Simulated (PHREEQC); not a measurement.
Make-up at 25 °C: 3.4 mol KBr and 0.21 mol NaCl per kg of water. Closed to the air; pH follows from the charge balance.

Equilibrium calculation in PHREEQC: Pitzer model, pitzer.dat.

Problem. Give the saturation index SI = log(IAP/K) of Sylvite (KCl), Halite (NaCl), before anything precipitates. Which could form?

Solution. Sylvite -1.51; Halite -3.28. All of them are undersaturated.
